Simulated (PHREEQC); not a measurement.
Synthetic water in mg/L, 25 °C, pH 6.77, pe 11.7:

```json
[
 {"constituent": "Na", "mg/L": "16.1"},
 {"constituent": "K", "mg/L": "14.6"},
 {"constituent": "Ca", "mg/L": "39.4"},
 {"constituent": "Mg", "mg/L": "14"},
 {"constituent": "Cl", "mg/L": "63"},
 {"constituent": "S(6) as SO4", "mg/L": "85.5"},
 {"constituent": "Alkalinity as HCO3", "mg/L": "41"},
 {"constituent": "O(0) (dissolved oxygen)", "mg/L": "0.0386"},
 {"constituent": "Ba", "mg/L": "2.75"},
 {"constituent": "Li", "mg/L": "0.00974"},
 {"constituent": "F", "mg/L": "0.0452"},
 {"constituent": "B", "mg/L": "0.533"},
 {"constituent": "Ni", "mg/L": "1.86"}
]
```

Cl is adjusted to close the charge balance.
Valence states are taken as typed.

Model: ion-association model, wateq4f.dat, run in PHREEQC.

Task: The ionic strength comes out as 0.00623 mol/kgw. What activity coefficients do CaHCO3+, Ni+2, Ca+2, F-, Ba+2 get?

Result: CaHCO3+ 0.92, Ni+2 0.72, Ca+2 0.72, F- 0.92, Ba+2 0.72.

No solid was allowed to form. The solution is supersaturated, for example in Barite, so a real one may precipitate; this is no full list. Complexes and solids missing from the database can't appear. Real BF4- forms and hydrolyses slowly; the run takes it at equilibrium. The database's nickel carbonate constants are estimates that later reviews lower a good deal.
